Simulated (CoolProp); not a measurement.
The fluid at 359.95 K and 0.984 MPa is throttled through a valve to 0.433 MPa with no heat exchange. The same conditions are run with several fluids, on thermodynamics alone (safety and materials aside).

The numbers come from the reference Helmholtz-energy equation of state of each fluid (R143a: Lemmon and Jacobsen 2000; CF3OCH3 (HFE-143m): Akasaka 2012; fluoroethane (R161): Wu 2012; CHF3 (R23): Penoncello 2003; ethylene: Smukala 2000) in CoolProp.

```json
[
 {"fluid": "R143a", "temperature change (K)": "-6.0", "final density (kg/m³)": "12.9"},
 {"fluid": "CF3OCH3 (HFE-143m)", "temperature change (K)": "-7.7", "final density (kg/m³)": "15.7"},
 {"fluid": "fluoroethane (R161)", "temperature change (K)": "-7.0", "final density (kg/m³)": "7.37"},
 {"fluid": "CHF3 (R23)", "temperature change (K)": "-4.2", "final density (kg/m³)": "10.4"},
 {"fluid": "ethylene", "temperature change (K)": "-3.5", "final density (kg/m³)": "4.16"}
]
```
